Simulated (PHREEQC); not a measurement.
# Reverse-osmosis reject

Synthetic water in mmol/kgw, 20 °C, pH 7.36: Na 130; K 6.84; Ca 4.62; Mg 6.12; Cl 122; S(6) 14.4; Alkalinity (meq/kgw) 0.0108; Sr 4.51; Si 0.0195.

Valence states are taken as typed.

Equilibrium calculation in PHREEQC: Pitzer model, pitzer.dat.

Question: Give the saturation index SI = log(IAP/K) of SiO2(a) (SiO2), Kieserite (MgSO4:H2O), Arcanite (K2SO4), Magnesite (MgCO3), Celestite (SrSO4), before anything precipitates. Which could form?

Answer: SiO2(a) -1.99; Kieserite -5.07; Arcanite -5.17; Magnesite -3.04; Celestite +1.21. Supersaturated: Celestite. (pH 7.36.)

A positive SI says that a solid can form, not how fast.
